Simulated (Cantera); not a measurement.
# Dilute partial oxidation

An isothermal, constant-pressure homogeneous reactor starts with 2.76 % CH2O, 2.00 % O2, 95.2 % N2, equivalence ratio 1.4, at 1275 K and 3.50 bar.

Computed with Cantera and GRI-Mech 3.0 (53 species, 325 reactions). The temperature is held fixed by assumption; the heat of reaction is taken as removed at once.

```json
[
 {"t (s)": "4.00e-6", "x CH2O": "0.0276", "x O2": "0.0200", "x C2H": "<1e-12", "x CO": "2.27e-6", "x H2O2": "2.71e-7", "x C2H6": "<1e-12", "x NO": "<1e-12"},
 {"t (s)": "1.49e-5", "x CH2O": "0.0276", "x O2": "0.0200", "x C2H": "<1e-12", "x CO": "1.70e-5", "x H2O2": "3.72e-6", "x C2H6": "<1e-12", "x NO": "<1e-12"},
 {"t (s)": "5.52e-5", "x CH2O": "0.0272", "x O2": "0.0198", "x C2H": "<1e-12", "x CO": "0.000433", "x H2O2": "8.93e-5", "x C2H6": "<1e-12", "x NO": "<1e-12"},
 {"t (s)": "0.000205", "x CH2O": "0.00433", "x O2": "0.0125", "x C2H": "<1e-12", "x CO": "0.0224", "x H2O2": "0.000511", "x C2H6": "<1e-12", "x NO": "1.65e-11"},
 {"t (s)": "0.000761", "x CH2O": "4.07e-9", "x O2": "0.000310", "x C2H": "<1e-12", "x CO": "0.0130", "x H2O2": "1.15e-7", "x C2H6": "<1e-12", "x NO": "1.97e-6"},
 {"t (s)": "0.00283", "x CH2O": "7.42e-10", "x O2": "1.51e-6", "x C2H": "<1e-12", "x CO": "0.0105", "x H2O2": "2.53e-9", "x C2H6": "<1e-12", "x NO": "2.01e-6"},
 {"t (s)": "0.0105", "x CH2O": "2.26e-10", "x O2": "4.06e-8", "x C2H": "<1e-12", "x CO": "0.00994", "x H2O2": "1.25e-10", "x C2H6": "<1e-12", "x NO": "1.94e-6"},
 {"t (s)": "0.0390", "x CH2O": "1.20e-10", "x O2": "1.93e-9", "x C2H": "<1e-12", "x CO": "0.00963", "x H2O2": "6.61e-12", "x C2H6": "<1e-12", "x NO": "1.70e-6"},
 {"t (s)": "0.145", "x CH2O": "9.68e-11", "x O2": "1.20e-10", "x C2H": "<1e-12", "x CO": "0.00944", "x H2O2": "<1e-12", "x C2H6": "<1e-12", "x NO": "1.25e-6"},
 {"t (s)": "0.538", "x CH2O": "9.23e-11", "x O2": "7.11e-12", "x C2H": "<1e-12", "x CO": "0.00930", "x H2O2": "<1e-12", "x C2H6": "<1e-12", "x NO": "7.57e-7"},
 {"t (s)": "2.00", "x CH2O": "9.15e-11", "x O2": "<1e-12", "x C2H": "<1e-12", "x CO": "0.00917", "x H2O2": "<1e-12", "x C2H6": "<1e-12", "x NO": "3.42e-7"}
]
```
x: mole fraction; the columns are a selection and need not sum to one.

Equilibrium at this temperature and pressure: CH2O 9.16e-11, O2 <1e-12, C2H <1e-12, CO 0.00894, H2O2 <1e-12, C2H6 <1e-12, NO 8.22e-11 (gas phase only).
